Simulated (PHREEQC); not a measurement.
PHREEQC input (ion-association model, phreeqc.dat):

```
SOLUTION_MASTER_SPECIES
  Tma  Tma+  0  Tma  74.145  # tetramethylammonium, taken as a free cation
SOLUTION_SPECIES
  Tma+ = Tma+
    -log_k 0
    -gamma 4.0 0
SOLUTION 1
  temp 25
  units mmol/kgw
  pH 7 charge
  F 1.641
  Tma 0.041
  S(6) 0.045
END
```

Output (species under 1e-12 mol/kgw left out):

```
Initial solution 1.

-----------------------------Solution composition------------------------------

	Elements           Molality       Moles

	F                 1.641e-03   1.641e-03
	S(6)              4.500e-05   4.500e-05
	Tma               4.100e-05   4.100e-05

----------------------------Description of solution----------------------------

                                       pH  =   3.104      Charge balance
                                       pe  =   4.000
    Specific Conductance (µS/cm,  25°C)  = 325
                        Density (g/cm³)  =   0.99707
                               Volume (L)  =   1.00298
                        Activity of water  =   1.000
                 Ionic strength (mol/kgw)  =   8.959e-04
                       Mass of water (kg)  =   1.000e+00
                 Total alkalinity (eq/kg)  =  -1.690e-03
                       Temperature (°C)  =  25.00
                  Electrical balance (eq)  =  -1.203e-16
 Percent error, 100*(Cat-|An|)/(Cat+|An|)  =  -0.00
                               Iterations  =   7
                                  Total H  = 1.110141e+02
                                  Total O  = 5.550640e+01

----------------------------Distribution of species----------------------------

                                               Log       Log       Log    mole V
   Species          Molality    Activity  Molality  Activity     Gamma  cm³/mol

   H+              8.128e-04   7.870e-04    -3.090    -3.104    -0.014      0.00
   OH-             1.330e-11   1.286e-11   -10.876   -10.891    -0.015     -4.11
   H2O             5.551e+01   1.000e+00     1.744    -0.000     0.000     18.07
F             1.641e-03
   HF              8.717e-04   8.719e-04    -3.060    -3.060     0.000     12.50
   F-              7.642e-04   7.387e-04    -3.117    -3.132    -0.015     -1.32
   HF2-            2.556e-06   2.471e-06    -5.592    -5.607    -0.015     22.06
S(6)          4.500e-05
   SO4-2           4.209e-05   3.681e-05    -4.376    -4.434    -0.058     14.51
   HSO4-           2.913e-06   2.816e-06    -5.536    -5.550    -0.015     40.28
Tma           4.100e-05
   Tma+            4.100e-05   3.964e-05    -4.387    -4.402    -0.015     (0)

------------------------------Saturation indices-------------------------------

  Phase               SI** log IAP   log K(298 K,   1 atm)

  H2(g)           -14.26    -17.36   -3.10  H2
  H2O(g)           -1.50     -0.00    1.50  H2O
  O2(g)           -54.77    -57.66   -2.89  O2

**For a gas, SI = log10(fugacity). Fugacity = pressure * phi / 1 atm.
  For ideal gases, phi = 1.
```

No solid was allowed to form. Species that the database lacks are ignored. (CH3)4N+ isn't in the database: it is added as a free cation with an ion size of 4 Å. Rows of some solids may be left out of the saturation table. The pe isn't typed and stays at its default of 4, so the indices of metals, sulfur and redox gases mean little. The printed conductance leaves out ions that have no diffusion coefficient in the database.
